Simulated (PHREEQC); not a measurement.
Part of a PHREEQC output (ion-association model, phreeqc.dat) (species under 1e-09 mol/kgw left out):

```
Initial solution 1.

-----------------------------Solution composition------------------------------

	Elements           Molality       Moles

	C(4)              4.522e-02   4.522e-02  Equilibrium with CO2(g)
	F                 6.200e-03   6.200e-03
	Na                1.200e-03   1.200e-03
	P                 3.500e-02   3.500e-02
	Si                1.200e-04   1.200e-04

----------------------------Description of solution----------------------------

                                       pH  =   1.906      Charge balance
                                       pe  =   4.000
    Specific Conductance (µS/cm,  15°C)  = 3858
                        Density (g/cm³)  =   1.00162
                               Volume (L)  =   1.00395
                        Activity of water  =   0.998
                 Ionic strength (mol/kgw)  =   1.511e-02
                       Mass of water (kg)  =   1.000e+00
                 Total alkalinity (eq/kg)  =  -4.000e-02
                       Total CO2 (mol/kg)  =   4.522e-02
                       Temperature (°C)  =  15.00
                  Electrical balance (eq)  =  -6.273e-13
 Percent error, 100*(Cat-|An|)/(Cat+|An|)  =  -0.00
                               Iterations  =  16
                                  Total H  = 1.111220e+02
                                  Total O  = 5.573666e+01

----------------------------Distribution of species----------------------------

                                               Log       Log       Log    mole V
   Species          Molality    Activity  Molality  Activity     Gamma  cm³/mol

   H+              1.380e-02   1.243e-02    -1.860    -1.906    -0.045      0.00
   H2O             5.551e+01   9.983e-01     1.744    -0.001     0.000     18.03
C(4)          4.522e-02
   CO2             4.517e-02   4.532e-02    -1.345    -1.344     0.002     33.93
   (CO2)2          2.648e-05   2.658e-05    -4.577    -4.576     0.002     67.86
   HCO3-           1.560e-06   1.388e-06    -5.807    -5.858    -0.051     23.89
F             6.200e-03
   HF              5.100e-03   5.117e-03    -2.292    -2.291     0.002     11.97
   F-              3.708e-04   3.274e-04    -3.431    -3.485    -0.054     -1.43
   SiF6-2          1.194e-04   7.438e-05    -3.923    -4.129    -0.205     42.09
   HF2-            6.631e-06   5.874e-06    -5.178    -5.231    -0.053     21.57
   NaF             2.000e-07   2.007e-07    -6.699    -6.698     0.002      6.83
Na            1.200e-03
   Na+             1.200e-03   1.065e-03    -2.921    -2.973    -0.052     -1.96
   NaF             2.000e-07   2.007e-07    -6.699    -6.698     0.002      6.83
P             3.500e-02
   H3PO4           2.062e-02   2.069e-02    -1.686    -1.684     0.002     46.78
   H2PO4-          1.438e-02   1.279e-02    -1.842    -1.893    -0.051     33.52
   HPO4-2          9.679e-08   6.031e-08    -7.014    -7.220    -0.205      7.27
Si            1.200e-04
   SiF6-2          1.194e-04   7.438e-05    -3.923    -4.129    -0.205     42.09
   H4SiO4          6.382e-07   6.404e-07    -6.195    -6.194     0.002     53.05

------------------------------Saturation indices-------------------------------

  Phase               SI** log IAP   log K(288 K,   1 atm)

  Chalcedony       -2.52     -6.19   -3.67  SiO2
  CO2(g)           -0.00     -1.34   -1.34  CO2	 Pressure   1.0 atm, phi 0.994
  H2(g)           -11.84    -14.92   -3.07  H2
  H2O(g)           -1.77     -0.00    1.77  H2O
  O2(g)           -63.08    -65.89   -2.81  O2
  Quartz           -2.06     -6.19   -4.13  SiO2
  SiO2(a)          -3.40     -6.19   -2.80  SiO2

**For a gas, SI = log10(fugacity). Fugacity = pressure * phi / 1 atm.
  For ideal gases, phi = 1.
```

Problem. What share of the P does its main species hold, and what mean charge does dissolved P carry?

Solution. H3PO4 holds 59 % of the P; over all its species the charge per P is -0.41.

Precipitation was switched off in this run. Species that the database lacks are ignored. SiF6-2 is the database's only silicon fluoride. Rows of some solids may be left out of the saturation table. The pe isn't typed and stays at its default of 4, so the indices of metals, sulfur and redox gases mean little. Solids whose constants lack an enthalpy keep their 25 °C log K in the table.
